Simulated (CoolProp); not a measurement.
The fluid at 331.19 K and 0.276 MPa flows at 0.82 m/s in a round tube of 50 mm bore and 15 µm roughness, fully developed (64/Re and Nu = 3.66 if laminar; Colebrook and Gnielinski if turbulent). The same conditions are run with several fluids, on thermodynamics alone (safety and materials aside).

Model: reference Helmholtz-energy equation of state of each fluid (R236FA: Pan 2012; R1234ze(E): Thol 2016; R236EA: Rui 2013; isobutane: Bücker 2006; R152A: Outcalt 1996), in CoolProp.

| fluid | Reynolds number | Darcy friction factor | pressure drop (Pa/m) | heat-transfer coefficient (W/(m² K)) | mass flow (kg/h) |
|---|---|---|---|---|---|
| R236FA | 54800 | 0.0216 | 2.35 | 36.9 | 94.2 |
| R1234ze(E) | 35700 | 0.0234 | 1.89 | 29.5 | 69.4 |
| R236EA | … | 0.0215 | 2.36 | 39.2 | 94.5 |
| isobutane | … | 0.0242 | 1.00 | 31.4 | 35.6 |
| R152A | 22800 | 0.0258 | … | 22.1 | 40.0 |

Problem. Some entries are withheld; supply them.

Solution. 
- R236EA, Reynolds number: 55300
- isobutane, Reynolds number: 30400
- R152A, pressure drop (Pa/m): 1.19

Transport values come from each fluid's own correlations; those of R236FA, R1234ze(E), R236EA, R152A are estimates that may be off by 10 % or more.
